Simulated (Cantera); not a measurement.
Source: NASA polynomial tables (part measured, part estimated), evaluated in Cantera. Values are per mole of reaction as written; species without (g) are pure solids or liquids, kept so even where they would boil at 1 bar.

### Question
Between 475 and 925 K, where is each reaction favourable under standard conditions?
- Hg(g) + N2O(g) + 6 H(g) → 2 NH3(g) + HgO

### Answer
- Hg(g) + N2O(g) + 6 H(g) → 2 NH3(g) + HgO: ΔG° is -1333 kJ at 475 K and -1029 kJ at 925 K; it stays negative (K > 1). ΔH° is -1665 kJ and ΔS° -687 J/K at 925 K.
